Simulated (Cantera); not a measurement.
An isothermal, constant-pressure homogeneous reactor starts with 1.08 % C2H6, 0.931 % O2, 98.0 % N2, equivalence ratio 4.1, at 1500 K and 270000 Pa.

Cantera simulation using GRI-Mech 3.0 (53 species, 325 reactions); the numbers are that mechanism's predictions, not measurements.

x: mole fraction; the columns are a selection and need not sum to one.

```
t (s)      x C2H6     x O2     x CO2     x C2H    x C2H4
--------  -------  -------  --------  --------  --------
2.00e-6    0.0108  0.00931  2.05e-10    <1e-12   5.81e-7
9.25e-6    0.0106  0.00930   5.60e-8    <1e-12   4.32e-5
4.28e-5   0.00872  0.00910   5.25e-6  4.70e-10   0.00160
0.000198  0.00138      [?]   8.35e-5   3.40e-8   0.00570
0.000917  4.91e-5      [?]  0.000406   2.10e-8   0.00120
0.00424   1.32e-5      [?]  0.000530   5.97e-9  0.000230
0.0196    2.82e-6      [?]  0.000613   1.86e-9   7.89e-5
0.0908    7.35e-7      [?]  0.000707  8.21e-10   5.87e-5
0.420     5.22e-7      [?]  0.000921  7.28e-10   5.90e-5
1.95      3.34e-7   <1e-12   0.00127  7.22e-10   6.26e-5
9.00      1.61e-7   <1e-12   0.00120  6.56e-10   6.46e-5
```

Question: Fill in the missing entries.

Answer: 
- 0.000198, x O2: 0.00669
- 0.000917, x O2: 0.00180
- 0.00424, x O2: 0.000539
- 0.0196, x O2: 0.000122
- 0.0908, x O2: 1.15e-5
- 0.420, x O2: 6.07e-9
